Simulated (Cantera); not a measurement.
An adiabatic, constant-pressure homogeneous reactor starts with C2H4 : O2 : N2 = 1 : 4.92 : 16.7 (molar parts), equivalence ratio 0.61, at 1625 K and 2180 Torr. Integrator tolerance rtol = 1e-08.

Model: GRI-Mech 3.0 (53 species, 325 reactions), integrated in Cantera. GRI-Mech 3.0 was tuned for natural gas; its chemistry of ethylene as a main component is partial and can be far from experiment.

**Question.** What does this change do: pressure from 2180 Torr to 2030 Torr?

**Answer.** 
```json
[
 {"quantity": "time of steepest temperature rise", "before": "8.89 µs", "after": "9.47 µs"},
 {"quantity": "temperature at 0.300 s", "before": "2761 K", "after": "2757 K"},
 {"quantity": "equilibrium temperature", "before": "2761 K", "after": "2757 K"},
 {"quantity": "x(C2H4) at 0.300 s", "before": "<1e-12 (gas-phase equilibrium <1e-12)", "after": "<1e-12 (gas-phase equilibrium <1e-12)"},
 {"quantity": "x(O2) at 0.300 s", "before": "0.0768 (gas-phase equilibrium 0.0768)", "after": "0.0769 (gas-phase equilibrium 0.0769)"},
 {"quantity": "x(H2O2) at 0.300 s", "before": "4.13e-7 (gas-phase equilibrium 4.13e-7)", "after": "3.95e-7 (gas-phase equilibrium 3.95e-7)"},
 {"quantity": "x(C2H6) at 0.300 s", "before": "<1e-12 (gas-phase equilibrium <1e-12)", "after": "<1e-12 (gas-phase equilibrium <1e-12)"},
 {"quantity": "x(H2) at 0.300 s", "before": "0.00298 (gas-phase equilibrium 0.00298)", "after": "0.00303 (gas-phase equilibrium 0.00303)"},
 {"quantity": "x(O) at 0.300 s", "before": "0.00762 (gas-phase equilibrium 0.00762)", "after": "0.00777 (gas-phase equilibrium 0.00777)"}
]
```
